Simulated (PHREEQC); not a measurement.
0.061 g of hydrous ferric oxide (600 m²/g; 0.2 weak and 0.005 strong sites per Fe, Dzombak-Morel constants, diffuse double layer) in 1 kg of water with 0.005 mol/kgw of an inert sodium salt and 4.2e-06 mol/kgw CuSO4, 1.5e-06 mol/kgw BaCl2 and 4.3e-05 mol/kgw CdCl2, at 25 °C; the pH is set by adding NaOH or the inert anion's acid. O2 is buffered at 0.21 atm. The system is closed to CO2. Precipitation was switched off in this run.

Model: ion-association model, wateq4f.dat, run in PHREEQC.

Question: Predict S sorbed (%), Cd sorbed (%) at pH = 6, 8.

Answer: 
```tsv
pH	S sorbed (%)	Cd sorbed (%)
6	75.2	1.7
8	0.5	64.9
```

The database's constant for dissolved Cu(OH)2 is higher than later reviews accept.
